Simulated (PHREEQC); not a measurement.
PHREEQC input (ion-association model, phreeqc.dat):

```
SOLUTION 1
  temp 30
  units mol/kgw
  pH 7 charge
  Cl 0.052
  S(6) 0.04415
  Cu(2) 0.00015
  Na 0.088
END
```

Output (species under 1e-08 mol/kgw left out):

```
Initial solution 1.

-----------------------------Solution composition------------------------------

	Elements           Molality       Moles

	Cl                5.200e-02   5.200e-02
	Cu(2)             1.500e-04   1.500e-04
	Na                8.800e-02   8.800e-02
	S(6)              4.415e-02   4.415e-02

----------------------------Description of solution----------------------------

                                       pH  =   1.615      Charge balance
                                       pe  =   4.000
    Specific Conductance (µS/cm,  30°C)  = 20315
                        Density (g/cm³)  =   1.00163
                               Volume (L)  =   1.00653
                        Activity of water  =   0.996
                 Ionic strength (mol/kgw)  =   1.345e-01
                       Mass of water (kg)  =   1.000e+00
                 Total alkalinity (eq/kg)  =  -5.200e-02
                       Temperature (°C)  =  30.00
                  Electrical balance (eq)  =  -8.445e-15
 Percent error, 100*(Cat-|An|)/(Cat+|An|)  =  -0.00
                               Iterations  =   9
                                  Total H  = 1.110644e+02
                                  Total O  = 5.568282e+01

----------------------------Distribution of species----------------------------

                                               Log       Log       Log    mole V
   Species          Molality    Activity  Molality  Activity     Gamma  cm³/mol

   H+              2.988e-02   2.426e-02    -1.525    -1.615    -0.090      0.00
   H2O             5.551e+01   9.964e-01     1.744    -0.002     0.000     18.09
Cl            5.200e-02
   Cl-             5.199e-02   3.864e-02    -1.284    -1.413    -0.129     18.51
   CuCl+           6.287e-06   4.691e-06    -5.202    -5.329    -0.127     -0.17
   CuCl2           9.952e-08   1.027e-07    -7.002    -6.989     0.013     36.41
Cu(2)         1.500e-04
   Cu+2            9.711e-05   3.545e-05    -4.013    -4.450    -0.438    -25.90
   CuSO4           4.650e-05   4.796e-05    -4.333    -4.319     0.013     13.67
   CuCl+           6.287e-06   4.691e-06    -5.202    -5.329    -0.127     -0.17
   CuCl2           9.952e-08   1.027e-07    -7.002    -6.989     0.013     36.41
Na            8.800e-02
   Na+             8.519e-02   6.531e-02    -1.070    -1.185    -0.115     -0.80
   NaSO4-          2.814e-03   2.163e-03    -2.551    -2.665    -0.114     16.65
S(6)          4.415e-02
   HSO4-           2.212e-02   1.689e-02    -1.655    -1.772    -0.117     40.89
   SO4-2           1.917e-02   6.405e-03    -1.717    -2.193    -0.476     16.39
   NaSO4-          2.814e-03   2.163e-03    -2.551    -2.665    -0.114     16.65
   CuSO4           4.650e-05   4.796e-05    -4.333    -4.319     0.013     13.67

------------------------------Saturation indices-------------------------------

  Phase               SI** log IAP   log K(303 K,   1 atm)

  H2(g)           -11.29    -14.40   -3.11  H2
  H2O(g)           -1.38     -0.00    1.38  H2O
  Halite           -4.17     -2.60    1.57  NaCl
  O2(g)           -59.07    -61.99   -2.93  O2

**For a gas, SI = log10(fugacity). Fugacity = pressure * phi / 1 atm.
  For ideal gases, phi = 1.
```

This is a speciation only: nothing precipitates in the calculation. Species that the database lacks are ignored. Rows of some solids may be left out of the saturation table. The pe isn't typed and stays at its default of 4, so the indices of metals, sulfur and redox gases mean little.
